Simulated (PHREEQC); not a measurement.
Buffer: speciation

Consider water at 20 °C with 0.25 mol KHCO3, 0.047 mol K2HPO4 and 0.24 mol KCl per kg of water. Closed to the air; pH follows from the charge balance.

All values are PHREEQC results (ion-association model, phreeqc.dat), not measurements.

Precipitation was switched off in this run.

What pH does the model give?

pH 8.11.

In which forms is C present?

HCO3- 97 %, CO3-2 1.7 %, CO2 1.1 % of the C.

Species that the database lacks are ignored.
